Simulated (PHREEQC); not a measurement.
PHREEQC input (ion-association model, wateq4f.dat):

```
SOLUTION 1
  temp 70
  units mmol/kgw
  pH 7 charge
  Br 2.9
  S(6) 1.72
  Cu(2) 0.72
  Mn(2) 1
END
```

Output (species under 1e-12 mol/kgw left out):

```
Initial solution 1.

-----------------------------Solution composition------------------------------

	Elements           Molality       Moles

	Br                2.900e-03   2.900e-03
	Cu(2)             7.200e-04   7.200e-04
	Mn(2)             1.000e-03   1.000e-03
	S(6)              1.720e-03   1.720e-03

----------------------------Description of solution----------------------------

                                       pH  =   2.658      Charge balance
                                       pe  =   4.000
                        Activity of water  =   1.000
                 Ionic strength (mol/kgw)  =   7.897e-03
                       Mass of water (kg)  =   1.000e+00
                 Total alkalinity (eq/kg)  =  -2.900e-03
                       Temperature (°C)  =  70.00
                  Electrical balance (eq)  =   1.481e-15
 Percent error, 100*(Cat-|An|)/(Cat+|An|)  =   0.00
                               Iterations  =  10
                                  Total H  = 1.110153e+02
                                  Total O  = 5.551310e+01

----------------------------Distribution of species----------------------------

                                               Log       Log       Log    mole V
   Species          Molality    Activity  Molality  Activity     Gamma  cm³/mol

   H+              2.407e-03   2.200e-03    -2.618    -2.658    -0.039      0.00
   OH-             7.768e-11   7.005e-11   -10.110   -10.155    -0.045     (0)
   H2O             5.551e+01   9.999e-01     1.744    -0.000     0.000     18.43
Br            2.900e-03
   Br-             2.900e-03   2.619e-03    -2.538    -2.582    -0.044     (0)
Cu(2)         7.200e-04
   Cu+2            6.417e-04   4.356e-04    -3.193    -3.361    -0.168     (0)
   CuSO4           7.833e-05   7.847e-05    -4.106    -4.105     0.001     (0)
   CuOH+           2.192e-09   1.980e-09    -8.659    -8.703    -0.044     (0)
   Cu2(OH)2+2      1.250e-10   8.319e-11    -9.903   -10.080    -0.177     (0)
   Cu(OH)2         1.876e-12   1.879e-12   -11.727   -11.726     0.001     (0)
Mn(2)         1.000e-03
   Mn+2            8.539e-04   5.797e-04    -3.069    -3.237    -0.168     (0)
   MnSO4           1.461e-04   1.464e-04    -3.835    -3.835     0.001     (0)
   MnOH+           1.811e-10   1.640e-10    -9.742    -9.785    -0.043     (0)
S(6)          1.720e-03
   SO4-2           1.003e-03   6.735e-04    -2.999    -3.172    -0.173     (0)
   HSO4-           4.926e-04   4.454e-04    -3.307    -3.351    -0.044     (0)
   MnSO4           1.461e-04   1.464e-04    -3.835    -3.835     0.001     (0)
   CuSO4           7.833e-05   7.847e-05    -4.106    -4.105     0.001     (0)

------------------------------Saturation indices-------------------------------

  Phase               SI** log IAP   log K(343 K,   1 atm)

  Antlerite       -10.91     -2.62    8.29  Cu3(OH)4SO4
  Birnessite      -28.21     15.39   43.60  MnO2
  Brochantite     -16.01     -0.67   15.34  Cu4(OH)6SO4
  Chalcanthite     -4.03     -6.53   -2.50  CuSO4:5H2O
  Cu(OH)2          -5.22      1.95    7.17  Cu(OH)2
  CuOCuSO4        -12.69     -4.58    8.11  CuO:CuSO4
  CuSO4            -7.80     -6.53    1.27  CuSO4
  H2(g)           -13.32    -16.63   -3.32  H2
  H2O(g)           -0.50     -0.00    0.50  H2O
  Hausmannite     -31.81     19.55   51.36  Mn3O4
  Langite         -13.65     -0.67   12.98  Cu4(OH)6SO4:H2O
  Manganite       -16.60      8.74   25.34  MnOOH
  MnSO4            -7.59     -6.41    1.18  MnSO4
  Nsutite         -27.17     15.39   42.56  MnO2
  O2(g)           -43.40    -46.49   -3.09  O2
  Pyrochroite     -13.12      2.08   15.20  Mn(OH)2
  Pyrolusite      -19.73     15.39   35.12  MnO2
  Tenorite         -4.20      1.95    6.16  CuO

**For a gas, SI = log10(fugacity). Fugacity = pressure * phi / 1 atm.
  For ideal gases, phi = 1.
```

No solid was allowed to form. Complexes and solids missing from the database can't appear. Constants without temperature data keep their 25 °C values here. Rows of some solids may be left out of the saturation table. The pe isn't typed and stays at its default of 4, so the indices of metals, sulfur and redox gases mean little. Solids whose constants lack an enthalpy keep their 25 °C log K in the table.
